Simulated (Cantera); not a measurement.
What does this Cantera script print?

```python
import numpy as np
import cantera as ct

gas_names = """
    C CCL CCL2 CCL3 CCL4 CH CHCL CHCL3 CH2 CH2CL2 CH3 CH3CL CH4 C2 C2CL2 C2CL4 C2CL6 C2H C2HCL
    C2H2,acetylene C2H2,vinylidene C2H3,vinyl C2H4 C2H5 C2H6 C3 C3H3,propargyl C3H4,allene C3H4,propyne
    C3H4,cyclo- C3H5,allyl C3H6,propylene C3H6,cyclo- C3H7,n-propyl C3H7,i-propyl C3H8 C4 C4H2
    C4H4,1,3-cyclo- C4H6,butadiene C4H6,2-butyne C4H6,cyclo- C4H8,1-butene C4H8,cis2-buten
    C4H8,tr2-butene C4H8,isobutene C4H8,cyclo- C4H9,n-butyl C4H9,i-butyl C4H9,s-butyl C4H9,t-butyl
    C4H10,isobutane C4H10,n-butane C5 C5H6,1,3cyclo- C5H8,cyclo- C5H10,1-pentene C5H10,cyclo-
    C5H11,pentyl C5H11,t-pentyl C5H12,n-pentane C5H12,i-pentane CH3C(CH3)2CH3 C6H2 C6H5,phenyl C6H6
    C6H10,cyclo- C6H12,1-hexene C6H12,cyclo- C6H13,n-hexyl C7H7,benzyl C7H8 C7H14,1-heptene
    C7H15,n-heptyl C7H16,n-heptane C8H8,styrene C8H10,ethylbenz C8H16,1-octene C8H17,n-octyl
    C8H18,isooctane C8H18,n-octane C9H19,n-nonyl C10H8,naphthale C10H21,n-decyl C12H9,o-bipheny
    C12H10,bipheny CL CL2 H HCL H2 Si SiC SiC2 SiC4H12 SiCL SiCL2 SiCL3 SiCL4 SiH SiHCL3 SiH2 SiH2CL2
    SiH3 SiH3CL SiH4 Si2 Si2C Si3
""".split()
cond_names = """
    C(gr) C6H6(L) C7H8(L) C8H18(L),n-octa Si(cr) Si(L) SiC(b)
""".split()


def load(file, names, dense=False):
    # The tables refer to 1 bar. Condensed volumes are neglected.
    table = {s.name: s for s in ct.Species.list_from_file(file)}
    out = []
    for n in names:
        d = dict(table[n].input_data)
        d["thermo"] = dict(d["thermo"], **{"reference-pressure": 1e5})
        if dense:
            d["equation-of-state"] = {"model": "constant-volume", "density": "1e6 g/cm^3"}
        out.append(ct.Species.from_dict(d))
    return out


gas = ct.Solution(thermo="ideal-gas", species=load("nasa_gas.yaml", gas_names))
cond = {s.name: ct.Solution(thermo="fixed-stoichiometry", species=[s], name=s.name)
        for s in load("nasa_condensed.yaml", cond_names, dense=True)}
atoms = {
    'Si(CH3)4': {'Si': 1, 'C': 4, 'H': 12},
    'HCl': {'H': 1, 'CL': 1},
    'H2': {'H': 2},
}
top_T = {'C(gr)': 4500, 'SiC(b)': 3050}  # K; cautious upper limits of use, not melting points


def equilibrate(T, P, feed):
    n = {}
    for name, mol in feed.items():
        for a, k in atoms[name].items():
            n[a] = n.get(a, 0.0) + k * mol
    gas.TPX = T, P, n
    mass = sum(n.values()) * gas.mean_molecular_weight
    gas.equilibrate("TP")
    valid = [c for c in cond.values() if c.min_temp <= T <= top_T.get(c.name, c.max_temp)]
    mix = ct.Mixture([(gas, mass / gas.mean_molecular_weight)] + [(c, 0.0) for c in valid])
    mix.T, mix.P = T, P
    mix.equilibrate("TP", solver="vcs", rtol=1e-11, max_steps=5000)
    return mix


results = []
feed = {'Si(CH3)4': 1, 'HCl': 0.12, 'H2': 700}  # mol
T = 2048  # K
P = 13332.2  # Pa
mix = equilibrate(T, P, feed)
results.append((T, P, feed, dict(zip(mix.species_names, mix.species_moles))))
x = sorted(zip(gas.X, gas.species_names), reverse=True)
print(f"T = {T:g} K  P = {P:g} Pa  gas = {mix.phase_moles(0):.4g} mol")
print("   x: " + "  ".join(f"{s} {v:.3e}" for v, s in x if v > 0.0001))
print("   condensed (mol): " + ("  ".join(f"{mix.phase(i).name} {mix.phase_moles(i):.4g}"
      for i in range(1, mix.n_phases) if mix.phase_moles(i) > 1e-12) or "none"))
```

Output:

```
T = 2048 K  P = 13332.2 Pa  gas = 708.3 mol
   x: H2 9.926e-01  H 6.110e-03  C2H2,acetylene 1.041e-03  HCL 1.686e-04
   condensed (mol): C(gr) 1.522  SiC(b) 0.9585
```

Equilibrium computed with Cantera from the NASA thermochemical tables; the gas is ideal and each condensed phase is pure.
